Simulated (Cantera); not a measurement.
Cantera with NASA thermochemical tables; ideal gases at 1 bar, condensed phases pure. Values are per mole of reaction as written; species without (g) are pure solids or liquids, kept so even where they would boil at 1 bar.

Between 448 and 1123 K, where is each reaction favourable under standard conditions?
- Sr + H2O(g) + 2 F(g) ⇌ 2 HF(g) + SrO


- Sr + H2O(g) + 2 F(g) ⇌ 2 HF(g) + SrO: ΔG° is -983 kJ at 448 K and -876 kJ at 1123 K; it stays negative (K > 1). ΔH° is -1063 kJ and ΔS° -167 J/K at 1123 K.
